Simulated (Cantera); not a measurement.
A Cantera script and what it prints.

```python
import numpy as np
import cantera as ct

gas_names = """
    Cu CuF CuF2 CuO Cu2 F FO FO2 F2 F2O O O2 O3
""".split()
cond_names = """
    Cu(cr) Cu(L) CuF2(s) CuF2(L) CuO(s) Cu2O(s) Cu2O(L)
""".split()


# ... load() reads the species with a 1 bar reference pressure and builds the phases ...
atoms = {
    'CuO': {'Cu': 1, 'O': 1},
    'F2': {'F': 2},
    'O2': {'O': 2},
}
top_T = {'CuO(s)': 1390}  # K; cautious upper limits of use, not melting points


# ... equilibrate(T, P, feed) seeds the gas with the atoms and calls Mixture.equilibrate('TP', solver="vcs", rtol=1e-11, max_steps=5000) ...
results = []
P = 1100  # Pa
for T in [848, 898, 948, 998, 1048, 1098, 1148, 1198, 1248, 1298, 1348, 1398, 1448]:
    for m in [0.66, 1.8, 3, 4.2, 5.4, 6.6, 7.8, 9, 10, 11, 13]:
        feed = {'CuO': 1, 'F2': m, 'O2': 0.19}  # mol
        mix = equilibrate(T, P, feed)
        results.append((T, P, feed, dict(zip(mix.species_names, mix.species_moles))))

for T, P, feed, n in results:
    print(f"{T:7g} {feed['F2']:10.4g}  " + (" + ".join(c for c in cond_names if n.get(c, 0) > 1e-12) or "gas only"))
```

Result:

```
    848       0.66  CuF2(s) + CuO(s)
    848        1.8  CuF2(s)
    848          3  CuF2(s)
    848        4.2  CuF2(s)
    848        5.4  CuF2(s)
    848        6.6  CuF2(s)
    848        7.8  CuF2(s)
    848          9  CuF2(s)
    848         10  CuF2(s)
    848         11  CuF2(s)
    848         13  CuF2(s)
    898       0.66  CuF2(s) + CuO(s)
    898        1.8  CuF2(s)
    898          3  CuF2(s)
    898        4.2  CuF2(s)
    898        5.4  CuF2(s)
    898        6.6  CuF2(s)
    898        7.8  CuF2(s)
    898          9  CuF2(s)
    898         10  CuF2(s)
    898         11  CuF2(s)
    898         13  CuF2(s)
    948       0.66  CuF2(s) + CuO(s)
    948        1.8  CuF2(s)
    948          3  CuF2(s)
    948        4.2  CuF2(s)
    948        5.4  CuF2(s)
    948        6.6  CuF2(s)
    948        7.8  CuF2(s)
    948          9  CuF2(s)
    948         10  CuF2(s)
    948         11  CuF2(s)
    948         13  CuF2(s)
    998       0.66  CuF2(s) + CuO(s)
    998        1.8  CuF2(s)
    998          3  CuF2(s)
    998        4.2  CuF2(s)
    998        5.4  CuF2(s)
    998        6.6  CuF2(s)
    998        7.8  CuF2(s)
    998          9  CuF2(s)
    998         10  CuF2(s)
    998         11  CuF2(s)
    998         13  CuF2(s)
   1048       0.66  CuF2(s) + CuO(s)
   1048        1.8  CuF2(s)
   1048          3  CuF2(s)
   1048        4.2  CuF2(s)
   1048        5.4  CuF2(s)
   1048        6.6  CuF2(s)
   1048        7.8  CuF2(s)
   1048          9  CuF2(s)
   1048         10  CuF2(s)
   1048         11  CuF2(s)
   1048         13  CuF2(s)
   1098       0.66  CuF2(s) + CuO(s)
   1098        1.8  CuF2(s)
   1098          3  CuF2(s)
   1098        4.2  CuF2(s)
   1098        5.4  CuF2(s)
   1098        6.6  CuF2(s)
   1098        7.8  CuF2(s)
   1098          9  CuF2(s)
   1098         10  CuF2(s)
   1098         11  CuF2(s)
   1098         13  CuF2(s)
   1148       0.66  CuF2(L) + CuO(s)
   1148        1.8  CuF2(L)
   1148          3  CuF2(L)
   1148        4.2  CuF2(L)
   1148        5.4  CuF2(L)
   1148        6.6  CuF2(L)
   1148        7.8  CuF2(L)
   1148          9  CuF2(L)
   1148         10  CuF2(L)
   1148         11  CuF2(L)
   1148         13  gas only
   1198       0.66  CuF2(L) + Cu2O(s)
   1198        1.8  CuF2(L)
   1198          3  CuF2(L)
   1198        4.2  CuF2(L)
   1198        5.4  gas only
   1198        6.6  gas only
   1198        7.8  gas only
   1198          9  gas only
   1198         10  gas only
   1198         11  gas only
   1198         13  gas only
   1248       0.66  CuF2(L) + Cu2O(s)
   1248        1.8  CuF2(L)
   1248          3  gas only
   1248        4.2  gas only
   1248        5.4  gas only
   1248        6.6  gas only
   1248        7.8  gas only
   1248          9  gas only
   1248         10  gas only
   1248         11  gas only
   1248         13  gas only
   1298       0.66  Cu2O(s)
   1298        1.8  gas only
   1298          3  gas only
   1298        4.2  gas only
   1298        5.4  gas only
   1298        6.6  gas only
   1298        7.8  gas only
   1298          9  gas only
   1298         10  gas only
   1298         11  gas only
   1298         13  gas only
   1348       0.66  Cu2O(s)
   1348        1.8  gas only
   1348          3  gas only
   1348        4.2  gas only
   1348        5.4  gas only
   1348        6.6  gas only
   1348        7.8  gas only
   1348          9  gas only
   1348         10  gas only
   1348         11  gas only
   1348         13  gas only
   1398       0.66  Cu2O(s)
   1398        1.8  gas only
   1398          3  gas only
   1398        4.2  gas only
   1398        5.4  gas only
   1398        6.6  gas only
   1398        7.8  gas only
   1398          9  gas only
   1398         10  gas only
   1398         11  gas only
   1398         13  gas only
   1448       0.66  gas only
   1448        1.8  gas only
   1448          3  gas only
   1448        4.2  gas only
   1448        5.4  gas only
   1448        6.6  gas only
   1448        7.8  gas only
   1448          9  gas only
   1448         10  gas only
   1448         11  gas only
   1448         13  gas only
```

Equilibrium computed with Cantera from the NASA thermochemical tables; the gas is ideal and each condensed phase is pure. Mutual solubility and eutectic melting of coexisting phases are not modelled.
